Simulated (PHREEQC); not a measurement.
**Leach liquor (model solution)**

Consider water at 25 °C with 0.015 mol/kgw HCl, 0.005 mol/kgw Al2(SO4)3 and 0.0093 mol/kgw Fe2(SO4)3. Closed to the air; pH follows from the charge balance.

The numbers come from PHREEQC with the ion-association model, wateq4f.dat.

Task: Give the saturation index SI = log(IAP/K) of Fe(OH)3(a) (Fe(OH)3), Goethite (FeOOH), Boehmite (AlOOH), Hematite (Fe2O3), Gibbsite (Al(OH)3), before anything precipitates. Which could form?

Result: Fe(OH)3(a) -2.31; Goethite +3.58; Boehmite -5.78; Hematite +9.17; Gibbsite -5.31. Supersaturated: Goethite, Hematite. (pH 2.07.)
